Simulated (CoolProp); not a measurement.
The fluid at 514.88 K and 3.85 MPa is throttled through a valve to 0.651 MPa with no heat exchange. The same conditions are run with several fluids, on thermodynamics alone (safety and materials aside).

Values from CoolProp's reference Helmholtz-energy equation of state of each fluid (sulfur hexafluoride: Guder 2009; isohexane: Lemmon 2006; dry air: Lemmon 2000; diethyl ether: Thol 2014; neopentane: Lemmon 2006). Blends and air are pseudo-pure fits.

| fluid | temperature change (K) | final density (kg/m³) |
|---|---|---|
| sulfur hexafluoride | -7.4 | ___ |
| isohexane | ___ | 16.4 |
| dry air | -1.2 | ___ |
| diethyl ether | -26.5 | 12.6 |
| neopentane | ___ | ___ |

### Question
What belongs in the gaps?

### Answer

- sulfur hexafluoride, final density (kg/m³): 22.8
- isohexane, temperature change (K): -54.9
- dry air, final density (kg/m³): 4.41
- neopentane, temperature change (K): -18.6
- neopentane, final density (kg/m³): 11.9
